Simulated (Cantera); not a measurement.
A closed system holds: 1 mol SiF4, 0.65 mol C2H4, a varied amount of H2, held at 10.0 mbar.

Points: T (K) = 1750, 1825, 1900, 1975, 2050, 2125, 2200, 2275, 2350, 2425, 2500; n(H2) (mol) = 7.5, 10, 13, 18, 23, 31, 41, 55, 73, 97, 130.

Cantera's Mixture.equilibrate('TP', solver="vcs", rtol=1e-11, max_steps=5000) on the NASA tables stopped like this:

```
ERROR: FAILURE its = 5001!

*******************************************************************************
CanteraError thrown by MultiPhase::equilibrate:
VCS solver failed. Return code: -1
*******************************************************************************
```

### Question
What got this run through?

### Answer
This is not unique; one that fits is The failure is numerical, not chemical. The same input converged with solver="gibbs", rtol=1e-10, max_steps=50000, and the result passed a check of the equilibrium conditions:
```
   1750        7.5  C(gr)
   1750         10  C(gr)
   1750         13  C(gr) + SiC(b)
   1750         18  C(gr) + SiC(b)
   1750         23  C(gr) + SiC(b)
   1750         31  C(gr) + SiC(b)
   1750         41  C(gr) + SiC(b)
   1750         55  C(gr) + SiC(b)
   1750         73  C(gr) + SiC(b)
   1750         97  C(gr) + SiC(b)
   1750        130  C(gr) + SiC(b)
   1825        7.5  C(gr)
   1825         10  C(gr)
   1825         13  C(gr) + SiC(b)
   1825         18  C(gr) + SiC(b)
   1825         23  C(gr) + SiC(b)
   1825         31  C(gr) + SiC(b)
   1825         41  C(gr) + SiC(b)
   1825         55  C(gr) + SiC(b)
   1825         73  C(gr) + SiC(b)
   1825         97  C(gr) + SiC(b)
   1825        130  C(gr) + SiC(b)
   1900        7.5  C(gr)
   1900         10  C(gr)
   1900         13  C(gr)
   1900         18  C(gr) + SiC(b)
   1900         23  C(gr) + SiC(b)
   1900         31  C(gr) + SiC(b)
   1900         41  C(gr) + SiC(b)
   1900         55  C(gr) + SiC(b)
   1900         73  C(gr) + SiC(b)
   1900         97  C(gr) + SiC(b)
   1900        130  C(gr) + SiC(b)
   1975        7.5  C(gr)
   1975         10  C(gr)
   1975         13  C(gr)
   1975         18  C(gr) + SiC(b)
   1975         23  C(gr) + SiC(b)
   1975         31  C(gr) + SiC(b)
   1975         41  C(gr) + SiC(b)
   1975         55  C(gr) + SiC(b)
   1975         73  C(gr) + SiC(b)
   1975         97  C(gr) + SiC(b)
   1975        130  C(gr) + SiC(b)
   2050        7.5  C(gr)
   2050         10  C(gr)
   2050         13  C(gr)
   2050         18  C(gr)
   2050         23  C(gr) + SiC(b)
   2050         31  C(gr) + SiC(b)
   2050         41  C(gr) + SiC(b)
   2050         55  C(gr) + SiC(b)
   2050         73  C(gr) + SiC(b)
   2050         97  C(gr) + SiC(b)
   2050        130  C(gr) + SiC(b)
   2125        7.5  C(gr)
   2125         10  C(gr)
   2125         13  C(gr)
   2125         18  C(gr)
   2125         23  C(gr)
   2125         31  C(gr) + SiC(b)
   2125         41  C(gr) + SiC(b)
   2125         55  C(gr) + SiC(b)
   2125         73  C(gr) + SiC(b)
   2125         97  C(gr) + SiC(b)
   2125        130  C(gr) + SiC(b)
   2200        7.5  C(gr)
   2200         10  C(gr)
   2200         13  C(gr)
   2200         18  C(gr)
   2200         23  C(gr)
   2200         31  C(gr)
   2200         41  C(gr)
   2200         55  C(gr)
   2200         73  C(gr)
   2200         97  C(gr)
   2200        130  C(gr)
   2275        7.5  C(gr)
   2275         10  C(gr)
   2275         13  C(gr)
   2275         18  C(gr)
   2275         23  C(gr)
   2275         31  C(gr)
   2275         41  C(gr)
   2275         55  C(gr)
   2275         73  C(gr)
   2275         97  C(gr)
   2275        130  C(gr)
   2350        7.5  C(gr)
   2350         10  C(gr)
   2350         13  C(gr)
   2350         18  C(gr)
   2350         23  C(gr)
   2350         31  C(gr)
   2350         41  C(gr)
   2350         55  C(gr)
   2350         73  C(gr)
   2350         97  C(gr)
   2350        130  gas only
   2425        7.5  C(gr)
   2425         10  C(gr)
   2425         13  C(gr)
   2425         18  C(gr)
   2425         23  C(gr)
   2425         31  C(gr)
   2425         41  C(gr)
   2425         55  C(gr)
   2425         73  gas only
   2425         97  gas only
   2425        130  gas only
   2500        7.5  C(gr)
   2500         10  C(gr)
   2500         13  C(gr)
   2500         18  C(gr)
   2500         23  C(gr)
   2500         31  C(gr)
   2500         41  C(gr)
   2500         55  gas only
   2500         73  gas only
   2500         97  gas only
   2500        130  gas only
```

The gas is ideal and each condensed phase is pure. The tables' values for SiF2, SiF3 are old estimates.
